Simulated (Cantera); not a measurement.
# Titanium nitride, carbide and oxide coatings: Ti(NMe2)4 + H2O + O2

Input: 1 mol Ti(NMe2)4, 1.3 mol H2O, 2 mol O2, equilibrated at 75.0 Torr.

Cantera equilibrium calculation (NASA polynomials, part measured and part estimated; ideal gas, pure solids and liquids). Candidate condensed phases: C, C6H6, C7H8, C8H18, H2O, Ti, TiC, TiN, TiO, TiO2, Ti2O3, Ti3O5, Ti4O7; 139 gas species. The feed counts by its element totals alone. Mutual solubility and eutectic melting of coexisting phases are not modelled. TiN, TiC: taken at fixed stoichiometry. Condensed phases not in the tables: Magnéli phases beyond Ti4O7, solid solutions among these carbides, nitrides and lower oxides. Equilibrium is a limit: real reactors are often held back by kinetics, nucleation or transport.

```json
[
 {"T (°C)": "952", "x H2": "0.705", "x CO": "0.188", "x N2": "0.106", "x HCN": "2.67e-5", "n C(graphite)": "4.44", "n Ti4O7(s)": "0.250", "n TiN(s)": "0", "n Ti3O5(s)": "0", "n TiC(s)": "0"},
 {"T (°C)": "1002", "x H2": "0.676", "x CO": "0.238", "x N2": "0.0856", "x HCN": "3.92e-5", "n C(graphite)": "3.31", "n Ti4O7(s)": "0", "n TiN(s)": "0.632", "n Ti3O5(s)": "0.123", "n TiC(s)": "0"},
 {"T (°C)": "1052", "x H2": "0.661", "x CO": "0.264", "x N2": "0.0746", "x HCN": "5.79e-5", "n C(graphite)": "2.70", "n Ti4O7(s)": "0", "n TiN(s)": "1.00", "n Ti3O5(s)": "0", "n TiC(s)": "0"},
 {"T (°C)": "1102", "x H2": "0.661", "x CO": "0.264", "x N2": "0.0746", "x HCN": "8.97e-5", "n C(graphite)": "2.70", "n Ti4O7(s)": "0", "n TiN(s)": "1.00", "n Ti3O5(s)": "0", "n TiC(s)": "0"},
 {"T (°C)": "1152", "x H2": "0.661", "x CO": "0.264", "x N2": "0.0746", "x HCN": "0.000134", "n C(graphite)": "2.70", "n Ti4O7(s)": "0", "n TiN(s)": "1.00", "n Ti3O5(s)": "0", "n TiC(s)": "0"},
 {"T (°C)": "1202", "x H2": "0.661", "x CO": "0.264", "x N2": "0.0745", "x HCN": "0.000196", "n C(graphite)": "2.69", "n Ti4O7(s)": "0", "n TiN(s)": "1.00", "n Ti3O5(s)": "0", "n TiC(s)": "0"},
 {"T (°C)": "1252", "x H2": "0.645", "x CO": "0.257", "x N2": "0.0969", "x HCN": "0.000314", "n C(graphite)": "1.69", "n Ti4O7(s)": "0", "n TiN(s)": "0", "n Ti3O5(s)": "0", "n TiC(s)": "1.00"},
 {"T (°C)": "1302", "x H2": "0.645", "x CO": "0.257", "x N2": "0.0969", "x HCN": "0.000437", "n C(graphite)": "1.69", "n Ti4O7(s)": "0", "n TiN(s)": "0", "n Ti3O5(s)": "0", "n TiC(s)": "1.00"},
 {"T (°C)": "1352", "x H2": "0.645", "x CO": "0.257", "x N2": "0.0968", "x HCN": "0.000596", "n C(graphite)": "1.69", "n Ti4O7(s)": "0", "n TiN(s)": "0", "n Ti3O5(s)": "0", "n TiC(s)": "1.00"},
 {"T (°C)": "1402", "x H2": "0.645", "x CO": "0.257", "x N2": "0.0967", "x HCN": "0.000796", "n C(graphite)": "1.68", "n Ti4O7(s)": "0", "n TiN(s)": "0", "n Ti3O5(s)": "0", "n TiC(s)": "1.00"},
 {"T (°C)": "1452", "x H2": "0.645", "x CO": "0.257", "x N2": "0.0965", "x HCN": "0.00105", "n C(graphite)": "1.67", "n Ti4O7(s)": "0", "n TiN(s)": "0", "n Ti3O5(s)": "0", "n TiC(s)": "1.00"}
]
```
x: gas mole fraction; n: condensed amount in mol.

At 952 °C the condensed part is C(graphite) + Ti4O7(s). At 1002 °C the condensed part is C(graphite) + TiN(s) + Ti3O5(s). From 1052 °C to 1202 °C the condensed part is C(graphite) + TiN(s). From 1252 °C to 1452 °C the condensed part is C(graphite) + TiC(s).
